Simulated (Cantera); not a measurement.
AlCl3 + NH3 + N2 + N2O (aluminium nitride and oxide growth)

A closed system holds: 1 mol AlCl3, a varied amount of NH3, 60 mol N2, 0.87 mol N2O, equilibrated at 1.00 bar.

Method: chemical equilibrium by Gibbs-energy minimisation in Cantera with the NASA 1993 tables (ideal gas, pure condensed phases). Candidate condensed phases: Al, AlCl3, AlN, Al2O3, H2O, NH4Cl; 45 gas species. Mutual solubility and eutectic melting of coexisting phases are not modelled. The tables' values for AlCl2 are old estimates. Condensed phases not in the tables: AlOCl, aluminium oxynitride. The numbers say what is thermodynamically allowed, not how fast it happens.

Question: Map the stable condensed phases over T = 402, 552, 702, 852, 1002, 1152, 1302, 1452, 1602, 1752, 1902 °C and n(NH3) in mol = 5.3, 6.1, 7, 8, 9.2, 11, 12, 14, 16, 18, 21, 24, 28.

Answer: 
```
T in °C \ n(NH3) in mol
         5.3 6.1   7   8 9.2  11  12  14  16  18  21  24  28
   1902    A   A   A   A   A   A   A   A   A   A   A   A   A
   1752    A   A   A   A   A   A   A   A   A   A   A   A   A
   1602    A   A   A   A   A   A   A   A   A   A   A   A   A
   1452    A   A   A   A   A   A   A   A   B   B   B   B   B
   1302    A   A   A   B   B   B   B   B   B   B   B   B   B
   1152    A   A   B   B   B   B   B   B   B   B   B   B   B
   1002    A   A   B   B   B   B   B   B   B   B   B   B   B
    852    A   B   B   B   B   B   B   B   B   B   B   B   B
    702    B   B   B   B   B   B   B   B   B   B   B   B   B
    552    B   B   B   B   B   B   B   B   B   B   B   B   B
    402    B   B   B   B   B   B   B   B   B   B   B   B   B
```
A: Al2O3; B: AlN + Al2O3.
